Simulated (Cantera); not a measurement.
Standard-state values (1 bar) from the NASA 1993 polynomials, evaluated with Cantera. Values are per mole of reaction as written; species without (g) are pure solids or liquids, kept so even where they would boil at 1 bar.

4 NO(g) + CaS = SO2(g) + 2 N2O(g) + Ca, with ΔH° = -25.5 kJ and ΔS° = -169.0 J/K at 300 K.

**Question.** How far is the shortcut ΔG° ≈ ΔH°(300 K) − T·ΔS°(300 K) from the full temperature-dependent value at 1100, 1175, 1250, 1325, 1400, 1475 K?

**Answer.** 
| T (K) | shortcut (kJ) | full (kJ) | difference (kJ) | difference in log10 K | condensed phases |
|---|---|---|---|---|---|
| 1100 | 160.3 | 164.9 | -4.6 | 0.22 | CaS(s), Ca(s) |
| 1175 | 173.0 | 177.4 | -4.4 | 0.19 | CaS(s), Ca(l) |
| 1250 | 185.7 | 189.7 | -4.0 | 0.17 | CaS(s), Ca(l) |
| 1325 | 198.4 | 201.9 | -3.5 | 0.14 | CaS(s), Ca(l) |
| 1400 | 211.0 | 214.1 | -3.0 | 0.11 | CaS(s), Ca(l) |
| 1475 | 223.7 | 226.2 | -2.5 | 0.09 | CaS(s), Ca(l) |
The shortcut ignores heat capacities and the phase changes listed.
